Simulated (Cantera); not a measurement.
What does this Cantera script print?

```python
import numpy as np
import cantera as ct

gas_names = [...]  # 87 gases of nasa_gas.yaml made of C, H, Si
cond_names = """
    C(gr) C6H6(L) C7H8(L) C8H18(L),n-octa Si(cr) Si(L) SiC(b)
""".split()


# ... load() reads the species with a 1 bar reference pressure and builds the phases ...
atoms = {
    'CH3SiH3': {'C': 1, 'H': 6, 'Si': 1},
    'CH4': {'C': 1, 'H': 4},
    'H2': {'H': 2},
}
top_T = {'C(gr)': 4500, 'SiC(b)': 3050}  # K; cautious upper limits of use, not melting points


# ... equilibrate(T, P, feed) seeds the gas with the atoms and calls Mixture.equilibrate('TP', solver="vcs", rtol=1e-11, max_steps=5000) ...
results = []
feed = {'CH3SiH3': 1, 'CH4': 0.71, 'H2': 600}  # mol
for P in [100, 240, 560, 1300, 3200, 7500, 18000, 42000, 100000]:
    for T in [1198, 1298, 1398, 1498, 1598, 1698, 1798, 1898, 1998, 2098, 2198, 2298, 2398]:
        mix = equilibrate(T, P, feed)
        results.append((T, P, feed, dict(zip(mix.species_names, mix.species_moles))))

for T, P, feed, n in results:
    print(f"{T:7g} {P:10.4g}  " + (" + ".join(c for c in cond_names if n.get(c, 0) > 1e-12) or "gas only"))
```

It prints:

```
   1198        100  C(gr) + SiC(b)
   1298        100  C(gr) + SiC(b)
   1398        100  C(gr) + SiC(b)
   1498        100  C(gr) + SiC(b)
   1598        100  C(gr) + SiC(b)
   1698        100  C(gr) + SiC(b)
   1798        100  C(gr) + SiC(b)
   1898        100  C(gr) + SiC(b)
   1998        100  C(gr)
   2098        100  gas only
   2198        100  gas only
   2298        100  gas only
   2398        100  gas only
   1198        240  C(gr) + SiC(b)
   1298        240  C(gr) + SiC(b)
   1398        240  C(gr) + SiC(b)
   1498        240  C(gr) + SiC(b)
   1598        240  C(gr) + SiC(b)
   1698        240  C(gr) + SiC(b)
   1798        240  C(gr) + SiC(b)
   1898        240  C(gr) + SiC(b)
   1998        240  C(gr) + SiC(b)
   2098        240  gas only
   2198        240  gas only
   2298        240  gas only
   2398        240  gas only
   1198        560  C(gr) + SiC(b)
   1298        560  C(gr) + SiC(b)
   1398        560  C(gr) + SiC(b)
   1498        560  C(gr) + SiC(b)
   1598        560  C(gr) + SiC(b)
   1698        560  C(gr) + SiC(b)
   1798        560  C(gr) + SiC(b)
   1898        560  C(gr) + SiC(b)
   1998        560  C(gr) + SiC(b)
   2098        560  gas only
   2198        560  gas only
   2298        560  gas only
   2398        560  gas only
   1198       1300  C(gr) + SiC(b)
   1298       1300  C(gr) + SiC(b)
   1398       1300  C(gr) + SiC(b)
   1498       1300  C(gr) + SiC(b)
   1598       1300  C(gr) + SiC(b)
   1698       1300  C(gr) + SiC(b)
   1798       1300  C(gr) + SiC(b)
   1898       1300  C(gr) + SiC(b)
   1998       1300  SiC(b)
   2098       1300  SiC(b)
   2198       1300  gas only
   2298       1300  gas only
   2398       1300  gas only
   1198       3200  C(gr) + SiC(b)
   1298       3200  C(gr) + SiC(b)
   1398       3200  C(gr) + SiC(b)
   1498       3200  C(gr) + SiC(b)
   1598       3200  C(gr) + SiC(b)
   1698       3200  C(gr) + SiC(b)
   1798       3200  C(gr) + SiC(b)
   1898       3200  C(gr) + SiC(b)
   1998       3200  SiC(b)
   2098       3200  SiC(b)
   2198       3200  gas only
   2298       3200  gas only
   2398       3200  gas only
   1198       7500  SiC(b)
   1298       7500  C(gr) + SiC(b)
   1398       7500  C(gr) + SiC(b)
   1498       7500  C(gr) + SiC(b)
   1598       7500  C(gr) + SiC(b)
   1698       7500  C(gr) + SiC(b)
   1798       7500  C(gr) + SiC(b)
   1898       7500  C(gr) + SiC(b)
   1998       7500  SiC(b)
   2098       7500  SiC(b)
   2198       7500  SiC(b)
   2298       7500  gas only
   2398       7500  gas only
   1198    1.8e+04  SiC(b)
   1298    1.8e+04  SiC(b)
   1398    1.8e+04  C(gr) + SiC(b)
   1498    1.8e+04  C(gr) + SiC(b)
   1598    1.8e+04  C(gr) + SiC(b)
   1698    1.8e+04  C(gr) + SiC(b)
   1798    1.8e+04  C(gr) + SiC(b)
   1898    1.8e+04  C(gr) + SiC(b)
   1998    1.8e+04  SiC(b)
   2098    1.8e+04  SiC(b)
   2198    1.8e+04  SiC(b)
   2298    1.8e+04  gas only
   2398    1.8e+04  gas only
   1198    4.2e+04  SiC(b)
   1298    4.2e+04  SiC(b)
   1398    4.2e+04  SiC(b)
   1498    4.2e+04  C(gr) + SiC(b)
   1598    4.2e+04  C(gr) + SiC(b)
   1698    4.2e+04  C(gr) + SiC(b)
   1798    4.2e+04  C(gr) + SiC(b)
   1898    4.2e+04  C(gr) + SiC(b)
   1998    4.2e+04  SiC(b)
   2098    4.2e+04  SiC(b)
   2198    4.2e+04  SiC(b)
   2298    4.2e+04  SiC(b)
   2398    4.2e+04  gas only
   1198      1e+05  SiC(b)
   1298      1e+05  SiC(b)
   1398      1e+05  SiC(b)
   1498      1e+05  SiC(b)
   1598      1e+05  SiC(b)
   1698      1e+05  SiC(b)
   1798      1e+05  C(gr) + SiC(b)
   1898      1e+05  SiC(b)
   1998      1e+05  SiC(b)
   2098      1e+05  SiC(b)
   2198      1e+05  SiC(b)
   2298      1e+05  SiC(b)
   2398      1e+05  gas only
```

Method: chemical equilibrium by Gibbs-energy minimisation in Cantera with the NASA 1993 tables (ideal gas, pure condensed phases). The feed counts by its element totals alone.
